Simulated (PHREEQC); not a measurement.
0.011 mol of Quartz (SiO2) reacts with 1 kg of water at 10 °C by the database's rate law, with 46 m² per mol, salt factor 1. Oxygen alone is held at its pressure in air (log pO2 = -0.68). The system is closed to CO2. Nothing may precipitate in this run.

Base run: PHREEQC, ion-association model, phreeqc.dat. Each further column changes one thing. The table gives dissolved Si (mol/kgw).

```csv
time (s),base,surface area ten times larger,temperature from 10 to 25 °C
20000,3.01e-11,3.01e-10,2.06e-10
31700,4.76e-11,4.76e-10,3.26e-10
79600,1.20e-10,1.20e-9,8.18e-10
126000,1.89e-10,1.89e-9,1.30e-9
200000,3.01e-10,3.01e-9,2.06e-9
502000,7.54e-10,7.54e-9,5.16e-9
796000,1.20e-9,1.20e-8,8.18e-9
2000000,3.01e-9,3.00e-8,2.06e-8
3170000,4.76e-9,4.76e-8,3.26e-8
5020000,7.54e-9,7.54e-8,5.16e-8
1.26e7,1.89e-8,1.89e-7,1.29e-7
2.00e7,3.00e-8,3.00e-7,2.05e-7
```

Constants without temperature data keep their 25 °C values here.
